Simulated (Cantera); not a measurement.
Input: 1 mol CCl4, 0.18 mol CH4, equilibrated at 2148 K.

Equilibrium computed with Cantera from the NASA thermochemical tables; the gas is ideal and each condensed phase is pure. Candidate condensed phases: C, C6H6, C7H8, C8H18; 91 gas species. Rates play no part.

x: gas mole fraction; n: condensed amount in mol.

```csv
P (Pa),x Cl,x HCl,x Cl2,x H,x H2,x C2Cl2,x C3,n C(graphite)
1,0.842,0.0609,4.54e-6,0.0919,0.00486,7.14e-9,8.21e-5,1.18
3.60,0.834,0.113,1.60e-5,0.0479,0.00475,2.52e-8,2.28e-5,1.18
13,0.826,0.153,5.67e-5,0.0181,0.00246,8.94e-8,6.31e-6,1.18
46,0.822,0.171,[?],[?],[?],[?],[?],1.18
170,0.820,0.178,0.000731,0.00162,0.000257,1.15e-6,4.83e-7,1.18
600,0.817,0.180,[?],[?],[?],[?],[?],1.18
2200,0.809,0.181,0.00921,0.000130,2.13e-5,1.45e-5,3.73e-8,1.18
7700,0.784,0.185,0.0303,3.90e-5,6.75e-6,4.77e-5,1.07e-8,1.18
28000,0.713,0.196,0.0909,1.25e-5,2.52e-6,0.000143,2.93e-9,1.18
100000,0.572,0.218,0.210,4.84e-6,1.35e-6,0.000330,8.21e-10,1.18
```

Q: What belongs in the gaps?

A: 
- 46, x Cl2: 0.000199
- 46, x H: 0.00576
- 46, x H2: 0.000879
- 46, x C2Cl2: 3.13e-7
- 46, x C3: 1.78e-6
- 600, x Cl2: 0.00256
- 600, x H: 0.000466
- 600, x H2: 7.50e-5
- 600, x C2Cl2: 4.04e-6
- 600, x C3: 1.37e-7
